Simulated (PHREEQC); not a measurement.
Part of a PHREEQC output (Pitzer model, pitzer.dat) (species under 1e-09 mol/kgw left out):

```
Initial solution 1.

-----------------------------Solution composition------------------------------

	Elements           Molality       Moles

	B                 4.500e-01   4.500e-01
	Br                2.400e-01   2.400e-01
	C(4)              5.500e-02   5.500e-02
	Cl                1.000e+00   1.000e+00
	K                 2.400e-01   2.400e-01
	Na                1.055e+00   1.055e+00

----------------------------Description of solution----------------------------

                                       pH  =   6.300      Charge balance
                                       pe  =   4.000
    Specific Conductance (µS/cm,  25°C)  = 99285
                        Density (g/cm³)  =   1.06758
                               Volume (L)  =   1.04777
                        Activity of water  =   0.951
                 Ionic strength (mol/kgw)  =   1.295e+00
                       Mass of water (kg)  =   1.000e+00
                 Total alkalinity (eq/kg)  =   5.500e-02
                       Total CO2 (mol/kg)  =   5.500e-02
                       Temperature (°C)  =  25.00
                  Electrical balance (eq)  =   3.309e-13
 Percent error, 100*(Cat-|An|)/(Cat+|An|)  =   0.00
                               Iterations  =  12
                         Gamma iterations  =   4
                      Osmotic coefficient  =   0.93278
                         Density of water  =   0.99704
                                  Total H  = 1.123207e+02
                                  Total O  = 5.697284e+01

----------------------------Distribution of species----------------------------

                                                    MacInnes  MacInnes
                                MacInnes       Log       Log       Log    mole V
   Species          Molality    Activity  Molality  Activity     Gamma  cm³/mol

   H+              4.665e-07   5.017e-07    -6.331    -6.300     0.032      0.00
   OH-             3.791e-08   1.918e-08    -7.421    -7.717    -0.296     -1.65
   H2O             5.551e+01   9.507e-01     1.744    -0.022     0.000     18.07
B             4.500e-01
   B(OH)3          4.008e-01   3.641e-01    -0.397    -0.439    -0.042     39.23
   B3O3(OH)4-      1.549e-02   3.157e-03    -1.810    -2.501    -0.691     (0)
   B(OH)4-         1.190e-03   3.980e-04    -2.925    -3.400    -0.476     (0)
   B4O5(OH)4-2     3.796e-04   5.970e-06    -3.421    -5.224    -1.803     (0)
Br            2.400e-01
   Br-             2.400e-01   1.380e-01    -0.620    -0.860    -0.240     25.54
C(4)          5.500e-02
   HCO3-           3.751e-02   1.829e-02    -1.426    -1.738    -0.312     27.93
   CO2             1.746e-02   2.119e-02    -1.758    -1.674     0.084     34.43
   CO3-2           2.768e-05   1.669e-06    -4.558    -5.777    -1.220      1.15
Cl            1.000e+00
   Cl-             1.000e+00   5.905e-01     0.000    -0.229    -0.229     19.06
K             2.400e-01
   K+              2.400e-01   1.437e-01    -0.620    -0.843    -0.223      9.99
Na            1.055e+00
   Na+             1.055e+00   7.455e-01     0.023    -0.128    -0.151     -0.16

------------------------------Saturation indices-------------------------------

  Phase               SI** log IAP   log K(298 K,   1 atm)

  Borax            -1.98     10.48   12.46  Na2(B4O5(OH)4):8H2O
  Boric_acid,s     -0.41     -0.44   -0.03  B(OH)3
  CO2(g)           -0.21     -1.67   -1.47  CO2
  H2O(g)           -1.52     -0.02    1.50  H2O
  Halite           -1.94     -0.36    1.58  NaCl
  K2B4O7:4H2O      -4.72      9.18   13.91  K2B4O7:4H2O
  Kalicinite       -2.98    -12.92   -9.94  KHCO3
  KB5O8:4H2O       -1.34      3.33    4.67  KB5O8:4H2O
  NaB5O8:5H2O      -1.87      4.02    5.89  NaB5O8:5H2O
  NaBO2:4H2O       -3.90      5.67    9.57  NaBO2:4H2O
  Nahcolite        -1.46    -12.20  -10.74  NaHCO3
  Natron           -5.43     -6.25   -0.82  Na2CO3:10H2O
  Sylvite          -1.97     -1.07    0.90  KCl
  Trona            -6.90    -18.28  -11.38  Na3H(CO3)2:2H2O

**For a gas, SI = log10(fugacity). Fugacity = pressure * phi / 1 atm.
  For ideal gases, phi = 1.
```

Question: What share of the B does its main species hold, and what mean charge does dissolved B carry?

Answer: B(OH)3 holds 89 % of the B; over all its species the charge per B is -0.04.

Precipitation was switched off in this run. Species that the database lacks are ignored. In brines, pH and single-ion activities rest on the MacInnes convention. Rows of some solids may be left out of the saturation table. The pe isn't typed and stays at its default of 4, so the indices of metals, sulfur and redox gases mean little.
